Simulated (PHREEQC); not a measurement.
Synthetic water in mg/L, 75 °C, pH 3.47, pe 8.7:

```csv
constituent,mg/L
Na,189
K,2.94
Ca,145
Mg,14.1
Cl,33.1
S(6) as SO4,801
Ba,2.75
O(0) (dissolved oxygen),0.054
Fe(3),1.12
Zn,0.583
Mn(2),0.839
Li,0.309
```

Na is adjusted to close the charge balance.
Valence states are taken as typed.

Model: ion-association model, phreeqc.dat, run in PHREEQC.

This is a speciation only: nothing precipitates in the calculation.

**Question.** Estimate the ionic strength.

**Answer.** ionic strength 0.0232 mol/kgw.

**Question.** In which forms is Mn present?

**Answer.** Mn+2 58 %, MnSO4 42 % of the Mn.

Examples of supersaturated solids here: Barite, Jarosite-K. Others may be too. Complexes and solids missing from the database can't appear. At this temperature some constants are extrapolated from 25 °C, and those without enthalpy data are left unchanged.
